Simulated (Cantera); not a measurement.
Standard-state values (1 bar) from the NASA 1993 polynomials, evaluated with Cantera. Values are per mole of reaction as written; species without (g) are pure solids or liquids, kept so even where they would boil at 1 bar.

2 N2(g) + 2 Cr2O3 → 4 CrN + 3 O2(g)

```
T (K)  ΔH° (kJ)  ΔS° (J/K)  ΔG° (kJ)  log10 K
-----  --------  ---------  --------  -------
300      1801.0      221.4    1734.6  -302.01
1300          ?          ?         ?        ?
1325          ?          ?         ?        ?
1350     1798.7      218.1    1504.2   -58.20
1375     1798.6      218.1    1498.8   -56.94
1400     1798.6      218.1    1493.3   -55.72
1425     1798.6      218.1    1487.9   -54.54
1450     1798.6      218.1    1482.4   -53.40
1475     1798.6      218.1    1477.0   -52.30
1500     1798.7      218.1    1471.5   -51.24
```

Question: Some entries are withheld; supply them.

Answer: 
- 1300, ΔH° (kJ): 1798.7
- 1300, ΔS° (J/K): 218.1
- 1300, ΔG° (kJ): 1515.2
- 1300, log10 K: -60.88
- 1325, ΔH° (kJ): 1798.7
- 1325, ΔS° (J/K): 218.1
- 1325, ΔG° (kJ): 1509.7
- 1325, log10 K: -59.51
